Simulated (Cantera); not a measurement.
An adiabatic, constant-pressure homogeneous reactor starts with 13.9 % C2H4, 18.1 % O2, 68.1 % N2, at 1675 K and 4.93 atm.

Detailed kinetics in Cantera: GRI-Mech 3.0 (53 species, 325 reactions). GRI-Mech 3.0 was tuned for natural gas; its chemistry of ethylene as a main component is partial and can be far from experiment.

Q: Predict: time of steepest temperature rise; temperature at 0.400 s; equilibrium temperature; x(O2) at 0.400 s; x(OH) at 0.400 s; x(CH2O) at 0.400 s.

A: 
| Item | Result |
|---|---|
| time of steepest temperature rise | 3.16 µs |
| temperature at 0.400 s | 2826 K |
| equilibrium temperature | 2826 K |
| x(O2) at 0.400 s | 1.38e-5 (gas-phase equilibrium 1.38e-5) |
| x(OH) at 0.400 s | 0.00159 (gas-phase equilibrium 0.00159) |
| x(CH2O) at 0.400 s | 6.81e-8 (gas-phase equilibrium 6.81e-8) |
